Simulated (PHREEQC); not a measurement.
Part of a PHREEQC output (Pitzer model, pitzer.dat) (species under 1e-09 mol/kgw left out):

```
Initial solution 1.

-----------------------------Solution composition------------------------------

	Elements           Molality       Moles

	Br                1.700e+00   1.700e+00
	C(4)              1.600e-02   1.600e-02
	K                 7.500e-01   7.500e-01
	Na                9.660e-01   9.660e-01

----------------------------Description of solution----------------------------

                                       pH  =   7.715      Charge balance
                                       pe  =   4.000
    Specific Conductance (µS/cm,  25°C)  = 128989
                        Density (g/cm³)  =   1.12670
                               Volume (L)  =   1.05470
                        Activity of water  =   0.942
                 Ionic strength (mol/kgw)  =   1.716e+00
                       Mass of water (kg)  =   1.000e+00
                 Total alkalinity (eq/kg)  =   1.600e-02
                       Total CO2 (mol/kg)  =   1.600e-02
                       Temperature (°C)  =  25.00
                  Electrical balance (eq)  =   8.755e-11
 Percent error, 100*(Cat-|An|)/(Cat+|An|)  =   0.00
                               Iterations  =  13
                         Gamma iterations  =   4
                      Osmotic coefficient  =   0.96046
                         Density of water  =   0.99704
                                  Total H  = 1.110279e+02
                                  Total O  = 5.555396e+01

----------------------------Distribution of species----------------------------

                                                    MacInnes  MacInnes
                                MacInnes       Log       Log       Log    mole V
   Species          Molality    Activity  Molality  Activity     Gamma  cm³/mol

   OH-             9.352e-07   4.946e-07    -6.029    -6.306    -0.277     -1.03
   H+              1.618e-08   1.929e-08    -7.791    -7.715     0.076      0.00
   H2O             5.551e+01   9.423e-01     1.744    -0.026     0.000     18.07
Br            1.700e+00
   Br-             1.700e+00   1.039e+00     0.230     0.017    -0.214     25.65
C(4)          1.600e-02
   HCO3-           1.548e-02   7.352e-03    -1.810    -2.134    -0.323     28.79
   CO2             2.596e-04   3.303e-04    -3.586    -3.481     0.105     34.43
   CO3-2           2.587e-04   1.745e-05    -3.587    -4.758    -1.171      2.04
K             7.500e-01
   K+              7.500e-01   4.641e-01    -0.125    -0.333    -0.208     10.20
Na            9.660e-01
   Na+             9.660e-01   7.253e-01    -0.015    -0.139    -0.124      0.03

------------------------------Saturation indices-------------------------------

  Phase               SI** log IAP   log K(298 K,   1 atm)

  CO2(g)           -2.01     -3.48   -1.47  CO2
  H2O(g)           -1.53     -0.03    1.50  H2O
  Kalicinite       -2.87    -12.81   -9.94  KHCO3
  Nahcolite        -1.87    -12.61  -10.74  NaHCO3
  Natron           -4.47     -5.29   -0.82  Na2CO3:10H2O
  Trona            -6.32    -17.70  -11.38  Na3H(CO3)2:2H2O

**For a gas, SI = log10(fugacity). Fugacity = pressure * phi / 1 atm.
  For ideal gases, phi = 1.
```

Q: What share of the C does its main species hold, and what mean charge does dissolved C carry?

A: HCO3- holds 97 % of the C; over all its species the charge per C is -1.00.

This is a speciation only: nothing precipitates in the calculation. In brines, pH and single-ion activities rest on the MacInnes convention. Rows of some solids may be left out of the saturation table. The pe isn't typed and stays at its default of 4, so the indices of metals, sulfur and redox gases mean little.
